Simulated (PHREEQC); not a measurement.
Part of a PHREEQC output (ion-association model, wateq4f.dat) (species under 1e-09 mol/kgw left out):

```
Initial solution 1.

-----------------------------Solution composition------------------------------

	Elements           Molality       Moles

	B                 4.300e-03   4.300e-03
	Cl                2.400e-03   2.400e-03
	F                 1.592e-01   1.592e-01
	N(-3)             6.000e-02   6.000e-02
	Si                1.100e-02   1.100e-02

----------------------------Description of solution----------------------------

                                       pH  =   2.994      Charge balance
                                       pe  =   4.000
                        Activity of water  =   0.997
                 Ionic strength (mol/kgw)  =   7.221e-02
                       Mass of water (kg)  =   1.000e+00
                 Total alkalinity (eq/kg)  =  -1.016e-01
                       Temperature (°C)  =  25.00
                  Electrical balance (eq)  =  -1.041e-17
 Percent error, 100*(Cat-|An|)/(Cat+|An|)  =  -0.00
                               Iterations  =  12
                                  Total H  = 1.112972e+02
                                  Total O  = 5.550627e+01

----------------------------Distribution of species----------------------------

                                               Log       Log       Log    mole V
   Species          Molality    Activity  Molality  Activity     Gamma  cm³/mol

   H+              1.208e-03   1.013e-03    -2.918    -2.994    -0.076      0.00
   H2O             5.551e+01   9.975e-01     1.744    -0.001     0.000     18.07
B             4.300e-03
   BF4-            4.253e-03   3.284e-03    -2.371    -2.484    -0.112     (0)
   BF3OH-          4.553e-05   3.516e-05    -4.342    -4.454    -0.112     (0)
   BF2(OH)2-       1.811e-06   1.399e-06    -5.742    -5.854    -0.112     (0)
   H3BO3           6.231e-08   6.335e-08    -7.205    -7.198     0.007     (0)
Cl            2.400e-03
   Cl-             2.400e-03   1.891e-03    -2.620    -2.723    -0.104     (0)
F             1.592e-01
   HF              3.373e-02   3.430e-02    -1.472    -1.465     0.007     (0)
   F-              2.873e-02   2.257e-02    -1.542    -1.646    -0.105     (0)
   SiF6-2          1.100e-02   4.582e-03    -1.959    -2.339    -0.380     (0)
   BF4-            4.253e-03   3.284e-03    -2.371    -2.484    -0.112     (0)
   HF2-            3.780e-03   2.971e-03    -2.422    -2.527    -0.105     (0)
   H2F2            3.015e-03   3.065e-03    -2.521    -2.514     0.007     (0)
   BF3OH-          4.553e-05   3.516e-05    -4.342    -4.454    -0.112     (0)
   BF2(OH)2-       1.811e-06   1.399e-06    -5.742    -5.854    -0.112     (0)
N(-3)         6.000e-02
   NH4+            6.000e-02   4.799e-02    -1.222    -1.319    -0.097     (0)
   NH3             2.700e-08   2.700e-08    -7.569    -7.569     0.000     (0)
Si            1.100e-02
   SiF6-2          1.100e-02   4.582e-03    -1.959    -2.339    -0.380     (0)

------------------------------Saturation indices-------------------------------

  Phase               SI** log IAP   log K(298 K,   1 atm)

  Chalcedony       -7.11    -10.67   -3.55  SiO2
  Cristobalite     -7.08    -10.67   -3.59  SiO2
  H2(g)           -13.99    -17.14   -3.15  H2
  H2O(g)           -1.51     -0.00    1.51  H2O
  NH3(g)           -9.34     -7.57    1.77  NH3
  O2(g)           -55.21    -58.10   -2.89  O2
  Quartz           -6.68    -10.67   -3.98  SiO2
  Silicagel        -7.65    -10.67   -3.02  SiO2
  SiO2(a)          -7.95    -10.67   -2.71  SiO2

**For a gas, SI = log10(fugacity). Fugacity = pressure * phi / 1 atm.
  For ideal gases, phi = 1.
```

### Question
What share of the B does its main species hold, and what mean charge does dissolved B carry?

### Answer
BF4- holds 99 % of the B; over all its species the charge per B is -1.00.

No solid was allowed to form. SiF6-2 is the database's only silicon fluoride. Real BF4- forms and hydrolyses slowly; the run takes it at equilibrium. Rows of some solids may be left out of the saturation table. The pe isn't typed and stays at its default of 4, so the indices of metals, sulfur and redox gases mean little.
